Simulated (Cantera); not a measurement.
Input (Python, Cantera):

```python
import numpy as np
import cantera as ct

gas = ct.Solution("gri30.yaml")
gas.TPX = 500, 500000, {'C2H4': 1, 'O2': 3.06, 'N2': 11.5}
inlet = ct.Reservoir(gas, clone=True)
gas.equilibrate("HP")  # start burning
reactor = ct.IdealGasConstPressureReactor(gas, energy="on", clone=False)
exhaust = ct.Reservoir(gas, clone=True)
tau = [0.14, 0.057, 0.023, 0.0091, 0.0036, 0.0014, 0.00058, 0.00023, 9.2e-05, 3.7e-05, 1.5e-05][0]
for a, b in ((inlet, reactor), (reactor, exhaust)):
    ct.MassFlowController(a, b, mdot=lambda t: reactor.mass / tau)
net = ct.ReactorNet([reactor])
show = ['C2H4', 'O2', 'CH2', 'HO2', 'C2H']

rows = []
print(f"{'tau/s':>10s}{'T/K':>9s}" + "".join(f"{s:>11s}" for s in show))
for tau in [0.14, 0.057, 0.023, 0.0091, 0.0036, 0.0014, 0.00058, 0.00023, 9.2e-05, 3.7e-05, 1.5e-05]:
    net.initial_time = 0.0
    net.advance(30 * tau)
    before = gas.X
    net.advance(40 * tau)
    drift = np.max(np.abs(gas.X - before) / (gas.X + 1e-9))
    rows.append([gas.T, *gas[show].X, drift])
    print(f"{tau:10.3e}{gas.T:9.1f}" + "".join(f"{x:11.3e}" for x in gas[show].X))
```

It prints:

```
     tau/s      T/K       C2H4         O2        CH2        HO2        C2H
 1.400e-01   2501.7  1.368e-07  1.057e-02  1.237e-08  2.518e-06  3.204e-09
 5.700e-02   2501.2  3.325e-07  1.076e-02  3.018e-08  2.564e-06  7.762e-09
 2.300e-02   2499.7  8.061e-07  1.115e-02  7.367e-08  2.662e-06  1.866e-08
 9.100e-03   2494.7  1.952e-06  1.187e-02  1.801e-07  2.854e-06  4.431e-08
 3.600e-03   2481.6  4.566e-06  1.307e-02  4.250e-07  3.211e-06  9.953e-08
 1.400e-03   2452.8  1.027e-05  1.497e-02  9.574e-07  3.917e-06  2.075e-07
 5.800e-04   2407.2  2.066e-05  1.751e-02  1.897e-06  5.232e-06  3.747e-07
 2.300e-04   2339.6  4.158e-05  2.091e-02  3.623e-06  7.915e-06  6.451e-07
 9.200e-05   2255.9  8.448e-05  2.493e-02  6.617e-06  1.279e-05  1.060e-06
 3.700e-05   2158.4  1.841e-04  2.993e-02  1.214e-05  2.136e-05  1.713e-06
 1.500e-05   2041.2  4.722e-04  3.770e-02  2.374e-05  3.893e-05  2.759e-06
```

Detailed kinetics in Cantera: GRI-Mech 3.0 (53 species, 325 reactions). GRI-Mech 3.0 was tuned for natural gas; its chemistry of ethylene as a main component is partial and can be far from experiment.
